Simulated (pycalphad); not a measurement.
CALPHAD calculation (pycalphad, COST 507 light-alloy database (1999)), 1 atm. The database dates from 1999; later assessments differ in places, in temperatures and in the compounds included. Amounts are mole fractions of atoms.

Task: Give the equilibrium state of Si-93.11Ti (wt.%) at 1600 K.

Result: 
```
T = 1600.00 K, P = 101325 Pa, N = 1 mol of atoms
G = -109271 J/mol, H = 21601 J/mol, S = 81.79 J/(mol K)  (SER reference)
chemical potentials (J/mol): Si -253744, Ti -91049
phase             fraction      x(Si)      x(Ti)
BCC_A2              0.7924     0.0480     0.9520
SI3TI5              0.2076     0.3563     0.6437
```

Task: Give the equilibrium state of Si-93.11Ti (wt.%) at 1200 K.

Result: bcc, fraction 0.588, with 99.09 Ti wt.%; SITI3, fraction 0.412, with 83.6 Ti wt.%.

Database names, with the compositions (at.%) that they take in these runs: SI3TI5: Ti 64 Si 36; SITI3: Ti 75 Si 25. BCC_A2 is bcc.
